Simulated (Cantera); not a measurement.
# Gas activation for diamond growth

An isothermal, constant-pressure homogeneous reactor starts with 2.68 % CH4, 95.8 % H2, 0.862 % CO2, 0.642 % N2, at 1898 K and 90.0 Torr.

Detailed kinetics in Cantera: GRI-Mech 3.0 (53 species, 325 reactions). GRI-Mech 3.0 stops at C3 and has no aromatics, soot or wall deposition, so with more carbon than oxygen in the feed, carbon stays in small species such as C2H2 where larger ones or solid carbon would form.

```csv
t (s),x CH4,x H2,x CO2,x C2H,x OH,x CH2O
4.00e-5,0.0268,0.958,0.00862,<1e-12,8.68e-9,8.27e-11
0.000169,0.0267,0.958,0.00860,<1e-12,3.72e-8,4.95e-9
0.000711,0.0263,0.957,0.00831,8.84e-11,1.65e-7,5.95e-8
0.00300,0.0241,0.954,0.00530,1.89e-8,7.51e-7,1.12e-7
0.0126,0.0168,0.953,0.000439,1.23e-7,1.42e-6,5.23e-8
0.0533,0.00708,0.958,1.76e-5,2.69e-7,1.49e-6,2.17e-8
0.225,0.00218,0.961,1.71e-5,3.39e-7,1.38e-6,6.62e-9
0.949,0.00110,0.963,1.45e-5,3.22e-7,9.47e-7,2.69e-9
4.00,0.000590,0.965,4.87e-6,2.73e-7,2.42e-7,1.02e-9
```
x: mole fraction; the columns are a selection and need not sum to one.

Equilibrium at this temperature and pressure: CH4 0.000273, H2 0.966, CO2 3.24e-10, C2H 2.05e-7, OH 1.49e-11, CH2O 7.92e-10 (gas phase only).
